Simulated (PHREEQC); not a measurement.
PHREEQC input (ion-association model, wateq4f.dat):

```
SOLUTION 1
  temp 25
  units mmol/kgw
  pH 7 charge
  N(5) 1.3
  Ag 1.3
END
```

Output:

```
Initial solution 1.

-----------------------------Solution composition------------------------------

	Elements           Molality       Moles

	Ag                1.300e-03   1.300e-03
	N(5)              1.300e-03   1.300e-03

----------------------------Description of solution----------------------------

                                       pH  =   6.975      Charge balance
                                       pe  =   4.000
                        Activity of water  =   1.000
                 Ionic strength (mol/kgw)  =   1.299e-03
                       Mass of water (kg)  =   1.000e+00
                 Total alkalinity (eq/kg)  =  -1.068e-19
                       Temperature (°C)  =  25.00
                  Electrical balance (eq)  =  -1.120e-16
 Percent error, 100*(Cat-|An|)/(Cat+|An|)  =  -0.00
                               Iterations  =   3
                                  Total H  = 1.110124e+02
                                  Total O  = 5.551012e+01

----------------------------Distribution of species----------------------------

                                               Log       Log       Log    mole V
   Species          Molality    Activity  Molality  Activity     Gamma  cm³/mol

   H+              1.101e-07   1.060e-07    -6.958    -6.975    -0.017      0.00
   OH-             9.836e-08   9.444e-08    -7.007    -7.025    -0.018     (0)
   H2O             5.551e+01   1.000e+00     1.744    -0.000     0.000     18.07
Ag            1.300e-03
   Ag+             1.299e-03   1.248e-03    -2.886    -2.904    -0.018     (0)
   AgNO3           7.978e-07   7.981e-07    -6.098    -6.098     0.000     (0)
   AgOH            1.177e-08   1.177e-08    -7.929    -7.929     0.000     (0)
   Ag(OH)2-        1.156e-13   1.111e-13   -12.937   -12.954    -0.018     (0)
H(0)          1.590e-25
   H2              7.951e-26   7.954e-26   -25.100   -25.099     0.000     (0)
N(5)          1.300e-03
   NO3-            1.299e-03   1.247e-03    -2.886    -2.904    -0.018     (0)
   AgNO3           7.978e-07   7.981e-07    -6.098    -6.098     0.000     (0)
O(0)          0.000e+00
   O2              0.000e+00   0.000e+00   -42.181   -42.181     0.000     (0)

------------------------------Saturation indices-------------------------------

  Phase               SI** log IAP   log K(298 K,   1 atm)

  Ag2O             -4.44      8.14   12.58  Ag2O
  AgMetal           6.61     -6.90  -13.51  Ag
  H2(g)           -21.95    -25.10   -3.15  H2
  H2O(g)           -1.51     -0.00    1.51  H2O
  O2(g)           -39.29    -42.18   -2.89  O2

**For a gas, SI = log10(fugacity). Fugacity = pressure * phi / 1 atm.
  For ideal gases, phi = 1.
```

This is a speciation only: nothing precipitates in the calculation. Complexes and solids missing from the database can't appear. Rows of some solids may be left out of the saturation table. The pe isn't typed and stays at its default of 4, so the indices of metals, sulfur and redox gases mean little.
